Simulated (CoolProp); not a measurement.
The fluid at 293.15 K and 0.0054 MPa expands adiabatically to 0.000556 MPa with isentropic efficiency 0.7. The same conditions are run with several fluids, on thermodynamics alone (safety and materials aside).

Computed with CoolProp (reference Helmholtz-energy equation of state of each fluid (the fluoroketone C6F12O (FK-5-1-12): McLinden 2015; isopentane: Lemmon 2006; R13: Platzer 1990; trans-2-butene: Lemmon 2005; R227EA: Lemmon 2016)). The equations of Platzer and Polt are older, rougher fits.

```csv
fluid,work (kJ/kg),final temperature (K),final density (kg/m³)
the fluoroketone C6F12O (FK-5-1-12),11.8,279.1,…
isopentane,…,261.1,0.0185
R13,…,239.7,…
trans-2-butene,61.7,…,…
R227EA,21.2,265.4,0.0429
```

Problem. Some entries are withheld; supply them.

Solution. 
- the fluoroketone C6F12O (FK-5-1-12), final density (kg/m³): 0.0758
- isopentane, work (kJ/kg): 49.4
- R13, work (kJ/kg): 32.0
- R13, final density (kg/m³): 0.0291
- trans-2-butene, final temperature (K): 250.9
- trans-2-butene, final density (kg/m³): 0.0150
